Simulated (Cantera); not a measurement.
Input: 1 mol Si₃N₄, a varied amount of O₂, 21 mol N₂, 0.068 mol CO₂, equilibrated at 13.0 mbar.

Equilibrium computed with Cantera from the NASA thermochemical tables; the gas is ideal and each condensed phase is pure. Candidate condensed phases: C, Si, SiC, SiO₂, Si₂N₂O, Si₃N₄; 34 gas species. Mutual solubility and eutectic melting of coexisting phases are not modelled. The tables hold silica as quartz up to 1696 K and as liquid above; real silica turns to tridymite and cristobalite and melts near 1996 K. Kinetics and transport are ignored.

Stable condensed phases, one row left out:

```
T in °C \ n(O₂) in mol
         0.25 0.31 0.39 0.48  0.6 0.75 0.93  1.2  1.4  1.8
   1325     A    A    A    A    A    B    C    C    C    C
   1275     A    A    A    A    A    C    C    C    C    C
   1225     A    A    A    A    A    C    C    C    C    C
   1175     A    A    A    A    A    C    C    C    C    C
   1075     D    D    D    D    D    C    C    C    C    C
   1025     D    D    D    D    D    C    C    C    C    C
    975     D    D    D    D    D    C    C    C    C    C
    925     D    D    D    D    D    C    C    C    C    C
```

A: SiC + Si₂N₂O + Si₃N₄; B: Si₂N₂O; C: SiO₂ + Si₂N₂O; D: C + Si₂N₂O + Si₃N₄.

Question: Give the row for 1125 °C.

Answer: 0.25: SiC + Si₂N₂O + Si₃N₄; 0.31: SiC + Si₂N₂O + Si₃N₄; 0.39: SiC + Si₂N₂O + Si₃N₄; 0.48: SiC + Si₂N₂O + Si₃N₄; 0.6: SiC + Si₂N₂O + Si₃N₄; 0.75: SiO₂ + Si₂N₂O; 0.93: SiO₂ + Si₂N₂O; 1.2: SiO₂ + Si₂N₂O; 1.4: SiO₂ + Si₂N₂O; 1.8: SiO₂ + Si₂N₂O.
